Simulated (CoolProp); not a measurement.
A single-stage vapour-compression cycle with the fluid: evaporating at 287.15 K (dew point), condensing at 334.15 K (bubble point), superheat 0 K, subcooling 5 K, compressor efficiency 0.7, no pressure losses. The same conditions are run with several fluids, on thermodynamics alone (safety and materials aside).

Model: reference Helmholtz-energy equation of state of each fluid (R1234yf: Lemmon 2022; R21: Platzer 1990; 1-butene: Lemmon 2005; R236FA: Pan 2012; R227EA: Lemmon 2016; trans-2-butene: Lemmon 2005), in CoolProp. The equations of Platzer and Polt are older, rougher fits.

| fluid | cooling COP | pressure ratio | discharge temperature (K) | refrigerating effect (kJ/kg) | volumetric capacity (kJ/m³) |
|---|---|---|---|---|---|
| R1234yf | 3.07 | 3.39 | 338.6 | [?] | 2560 |
| R21 | 3.77 | 4.35 | [?] | [?] | 1060 |
| 1-butene | 3.57 | [?] | 344.6 | [?] | 1440 |
| R236FA | 3.32 | [?] | 334.1 | 98.3 | 1250 |
| R227EA | 2.98 | 3.76 | 334.1 | 66.4 | 1700 |
| trans-2-butene | [?] | [?] | 345.0 | 292 | 1190 |

Task: What belongs in the gaps?

Result: 
- R1234yf, refrigerating effect (kJ/kg): 93.3
- R21, discharge temperature (K): 375.1
- R21, refrigerating effect (kJ/kg): 192
- 1-butene, pressure ratio: 3.72
- 1-butene, refrigerating effect (kJ/kg): 272
- R236FA, pressure ratio: 4.23
- trans-2-butene, cooling COP: 3.62
- trans-2-butene, pressure ratio: 3.92

The compression ends wet for: R236FA; R227EA.
